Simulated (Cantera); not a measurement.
Input (Python, Cantera) and output of one run.

```python
import numpy as np
import cantera as ct

gas_names = """
    C CF CF2 CF3 CF4 CH CHF3 CH2 CH2F2 CH3 CH3F CH4 C2 C2F2 C2F4 C2H C2HF C2H2,acetylene C2H2,vinylidene
    C2H3,vinyl C2H4 C2H5 C2H6 C3 C3H3,propargyl C3H4,allene C3H4,propyne C3H4,cyclo- C3H5,allyl
    C3H6,propylene C3H6,cyclo- C3H7,n-propyl C3H7,i-propyl C3H8 C4 C4H2 C4H4,1,3-cyclo- C4H6,butadiene
    C4H6,2-butyne C4H6,cyclo- C4H8,1-butene C4H8,cis2-buten C4H8,tr2-butene C4H8,isobutene C4H8,cyclo-
    C4H9,n-butyl C4H9,i-butyl C4H9,s-butyl C4H9,t-butyl C4H10,isobutane C4H10,n-butane C5 C5H6,1,3cyclo-
    C5H8,cyclo- C5H10,1-pentene C5H10,cyclo- C5H11,pentyl C5H11,t-pentyl C5H12,n-pentane C5H12,i-pentane
    CH3C(CH3)2CH3 C6H2 C6H5,phenyl C6H6 C6H10,cyclo- C6H12,1-hexene C6H12,cyclo- C6H13,n-hexyl
    C7H7,benzyl C7H8 C7H14,1-heptene C7H15,n-heptyl C7H16,n-heptane C8H8,styrene C8H10,ethylbenz
    C8H16,1-octene C8H17,n-octyl C8H18,isooctane C8H18,n-octane C9H19,n-nonyl C10H8,naphthale
    C10H21,n-decyl C12H9,o-bipheny C12H10,bipheny F F2 H HF H2 H2F2 H3F3 H4F4 H5F5 H6F6 H7F7
""".split()
cond_names = """
    C(gr) C6H6(L) C7H8(L) C8H18(L),n-octa
""".split()


def load(file, names, dense=False):
    # The tables refer to 1 bar. Condensed volumes are neglected.
    table = {s.name: s for s in ct.Species.list_from_file(file)}
    out = []
    for n in names:
        d = dict(table[n].input_data)
        d["thermo"] = dict(d["thermo"], **{"reference-pressure": 1e5})
        if dense:
            d["equation-of-state"] = {"model": "constant-volume", "density": "1e6 g/cm^3"}
        out.append(ct.Species.from_dict(d))
    return out


gas = ct.Solution(thermo="ideal-gas", species=load("nasa_gas.yaml", gas_names))
cond = {s.name: ct.Solution(thermo="fixed-stoichiometry", species=[s], name=s.name)
        for s in load("nasa_condensed.yaml", cond_names, dense=True)}
atoms = {
    'CF4': {'C': 1, 'F': 4},
    'CH4': {'C': 1, 'H': 4},
    'H2': {'H': 2},
}
top_T = {'C(gr)': 4500}  # K; cautious upper limits of use, not melting points


def equilibrate(T, P, feed):
    n = {}
    for name, mol in feed.items():
        for a, k in atoms[name].items():
            n[a] = n.get(a, 0.0) + k * mol
    gas.TPX = T, P, n
    mass = sum(n.values()) * gas.mean_molecular_weight
    gas.equilibrate("TP")
    valid = [c for c in cond.values() if c.min_temp <= T <= top_T.get(c.name, c.max_temp)]
    mix = ct.Mixture([(gas, mass / gas.mean_molecular_weight)] + [(c, 0.0) for c in valid])
    mix.T, mix.P = T, P
    mix.equilibrate("TP", solver="vcs", rtol=1e-11, max_steps=5000)
    return mix


results = []
feed = {'CF4': 1, 'CH4': 0.5, 'H2': 0.33}  # mol
P = 2800  # Pa
for T in [2423, 2448, 2473, 2498, 2523, 2548, 2573, 2598, 2623, 2648, 2673]:
    mix = equilibrate(T, P, feed)
    results.append((T, P, feed, dict(zip(mix.species_names, mix.species_moles))))

top = {s: max(r[3][s] / sum(r[3][g] for g in gas_names) for r in results) for s in gas_names}
cols = sorted((s for s in top if top[s] > 0.001), key=lambda s: -top[s])[:5]
seen = [c for c in cond_names if any(r[3].get(c, 0) > 1e-12 for r in results)]
print("log10 of partial pressures in bar; condensed amounts in mol")
print(f"{'T/K':>10s}" + "".join(f"{s[:9]:>10s}" for s in cols + seen))
for T, P, feed, n in results:
    ng = sum(n[g] for g in gas_names)
    print(f"{T:10.4g}" + "".join(f"{np.log10(max(n[s] / ng * P / 1e5, 1e-99)):10.3f}" for s in cols)
          + "".join(f"{n.get(c, 0):10.4g}" for c in seen))
```

Output:

```
log10 of partial pressures in bar; condensed amounts in mol
       T/K        HF         F       CF2        CF       CF4     C(gr)
      2423    -1.678    -2.421    -2.545    -4.014    -3.681     1.094
      2448    -1.682    -2.387    -2.557    -3.944    -3.825     1.106
      2473    -1.685    -2.356    -2.574    -3.879    -3.975     1.121
      2498    -1.688    -2.328    -2.595    -3.817    -4.131     1.136
      2523    -1.691    -2.303    -2.619    -3.758    -4.291     1.152
      2548    -1.694    -2.279    -2.646    -3.702    -4.455     1.168
      2573    -1.697    -2.258    -2.675    -3.649    -4.622     1.184
      2598    -1.700    -2.238    -2.707    -3.598    -4.792       1.2
      2623    -1.703    -2.220    -2.741    -3.550    -4.964     1.214
      2648    -1.705    -2.204    -2.778    -3.504    -5.138     1.228
      2673    -1.708    -2.189    -2.816    -3.460    -5.314     1.241
```

These are equilibrium values from Cantera (NASA tables, ideal gas, pure condensed phases), not measurements of a reactor. Gases not in the tables: C2F6 and larger saturated fluorocarbons.
